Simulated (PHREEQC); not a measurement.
PHREEQC input (Pitzer model, pitzer.dat):

```
SOLUTION 1
  temp 27
  units mol/kgw
  pH 7 charge
  Li 0.055
  C(4) 1.6e-05
END
```

Output (species under 1e-08 mol/kgw left out):

```
Initial solution 1.

-----------------------------Solution composition------------------------------

	Elements           Molality       Moles

	C(4)              1.600e-05   1.600e-05
	Li                5.500e-02   5.500e-02

----------------------------Description of solution----------------------------

                                       pH  =  12.568      Charge balance
                                       pe  =   4.000
    Specific Conductance (µS/cm,  27°C)  = 11774
                        Density (g/cm³)  =   0.99810
                               Volume (L)  =   1.00322
                        Activity of water  =   0.998
                 Ionic strength (mol/kgw)  =   5.502e-02
                       Mass of water (kg)  =   1.000e+00
                 Total alkalinity (eq/kg)  =   5.500e-02
                       Total CO2 (mol/kg)  =   1.600e-05
                       Temperature (°C)  =  27.00
                  Electrical balance (eq)  =  -2.468e-11
 Percent error, 100*(Cat-|An|)/(Cat+|An|)  =  -0.00
                               Iterations  =  14
                         Gamma iterations  =   3
                      Osmotic coefficient  =   0.93371
                         Density of water  =   0.99651
                                  Total H  = 1.110674e+02
                                  Total O  = 5.556123e+01

----------------------------Distribution of species----------------------------

                                                    MacInnes  MacInnes
                                MacInnes       Log       Log       Log    mole V
   Species          Molality    Activity  Molality  Activity     Gamma  cm³/mol

   OH-             5.497e-02   4.344e-02    -1.260    -1.362    -0.102     -3.78
   H2O             5.551e+01   9.982e-01     1.744    -0.001     0.000     18.08
C(4)          1.600e-05
   CO3-2           1.596e-05   5.785e-06    -4.797    -5.238    -0.441     -2.76
   HCO3-           4.211e-08   3.286e-08    -7.376    -7.483    -0.108     25.17
Li            5.500e-02
   Li+             5.500e-02   4.463e-02    -1.260    -1.350    -0.091     -1.27

------------------------------Saturation indices-------------------------------

  Phase               SI** log IAP   log K(300 K,   1 atm)

  CO2(g)          -12.23    -13.72   -1.49  CO2
  H2O(g)           -1.45     -0.00    1.45  H2O

**For a gas, SI = log10(fugacity). Fugacity = pressure * phi / 1 atm.
  For ideal gases, phi = 1.
```

This is a speciation only: nothing precipitates in the calculation. Complexes and solids missing from the database can't appear. Rows of some solids may be left out of the saturation table. The pe isn't typed and stays at its default of 4, so the indices of metals, sulfur and redox gases mean little.
